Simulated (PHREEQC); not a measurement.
Part of a PHREEQC output (ion-association model, phreeqc.dat) (species under 1e-09 mol/kgw left out):

```
Initial solution 1.

-----------------------------Solution composition------------------------------

	Elements           Molality       Moles

	B                 1.700e-03   1.700e-03
	F                 1.440e-02   1.440e-02
	N(-3)             4.800e-03   4.800e-03
	Si                2.580e-03   2.580e-03

----------------------------Description of solution----------------------------

                                       pH  =   3.251      Charge balance
                                       pe  =   4.000
    Specific Conductance (µS/cm,  25°C)  = 617
                        Density (g/cm³)  =   0.99736
                               Volume (L)  =   1.00324
                        Activity of water  =   1.000
                 Ionic strength (mol/kgw)  =   7.131e-03
                       Mass of water (kg)  =   1.000e+00
                 Total alkalinity (eq/kg)  =  -9.600e-03
                       Temperature (°C)  =  25.00
                  Electrical balance (eq)  =   3.353e-14
 Percent error, 100*(Cat-|An|)/(Cat+|An|)  =   0.00
                               Iterations  =   8
                                  Total H  = 1.110411e+02
                                  Total O  = 5.551387e+01

----------------------------Distribution of species----------------------------

                                               Log       Log       Log    mole V
   Species          Molality    Activity  Molality  Activity     Gamma  cm³/mol

   H+              6.077e-04   5.614e-04    -3.216    -3.251    -0.034      0.00
   H2O             5.551e+01   9.998e-01     1.744    -0.000     0.000     18.07
B             1.700e-03
   H3BO3           1.338e-03   1.340e-03    -2.873    -2.873     0.001     39.23
   BF4-            2.205e-04   2.018e-04    -3.657    -3.695    -0.039     (0)
   BF2(OH)2-       7.413e-05   6.782e-05    -4.130    -4.169    -0.039     (0)
   BF3OH-          6.634e-05   6.069e-05    -4.178    -4.217    -0.039     (0)
   BF(OH)3-        8.477e-07   7.756e-07    -6.072    -6.110    -0.039     (0)
   H2BO3-          1.502e-09   1.374e-09    -8.823    -8.862    -0.039     (0)
F             1.440e-02
   SiF6-2          1.724e-03   1.217e-03    -2.764    -2.915    -0.151     42.77
   F-              1.591e-03   1.454e-03    -2.798    -2.838    -0.039     -1.27
   HF              1.222e-03   1.224e-03    -2.913    -2.912     0.001     12.50
   BF4-            2.205e-04   2.018e-04    -3.657    -3.695    -0.039     (0)
   BF2(OH)2-       7.413e-05   6.782e-05    -4.130    -4.169    -0.039     (0)
   BF3OH-          6.634e-05   6.069e-05    -4.178    -4.217    -0.039     (0)
   HF2-            7.459e-06   6.824e-06    -5.127    -5.166    -0.039     22.11
   BF(OH)3-        8.477e-07   7.756e-07    -6.072    -6.110    -0.039     (0)
N(-3)         4.800e-03
   NH4+            4.800e-03   4.375e-03    -2.319    -2.359    -0.040     18.01
   NH3             4.434e-09   4.441e-09    -8.353    -8.352     0.001     24.42
Si            2.580e-03
   SiF6-2          1.724e-03   1.217e-03    -2.764    -2.915    -0.151     42.77
   H4SiO4          8.563e-04   8.577e-04    -3.067    -3.067     0.001     52.08

------------------------------Saturation indices-------------------------------

  Phase               SI** log IAP   log K(298 K,   1 atm)

  Chalcedony        0.48     -3.07   -3.55  SiO2
  H2(g)           -14.55    -17.65   -3.10  H2
  H2O(g)           -1.50     -0.00    1.50  H2O
  NH3(g)          -10.15     -8.35    1.80  NH3
  O2(g)           -54.18    -57.08   -2.89  O2
  Quartz            0.91     -3.07   -3.98  SiO2
  SiO2(a)          -0.35     -3.07   -2.71  SiO2

**For a gas, SI = log10(fugacity). Fugacity = pressure * phi / 1 atm.
  For ideal gases, phi = 1.
```

**Question.** What share of the F does its main species hold, and what mean charge does dissolved F carry?

**Answer.** SiF6-2 holds 72 % of the F; over all its species the charge per F is -0.38.

This is a speciation only: nothing precipitates in the calculation. The solution is supersaturated, for example in Quartz (slow to form), Chalcedony (slow to form), so a real one may precipitate; this is no full list. Complexes and solids missing from the database can't appear. SiF6-2 is the database's only silicon fluoride. Real BF4- forms and hydrolyses slowly; the run takes it at equilibrium. Rows of some solids may be left out of the saturation table. The pe isn't typed and stays at its default of 4, so the indices of metals, sulfur and redox gases mean little. The printed conductance leaves out ions that have no diffusion coefficient in the database.
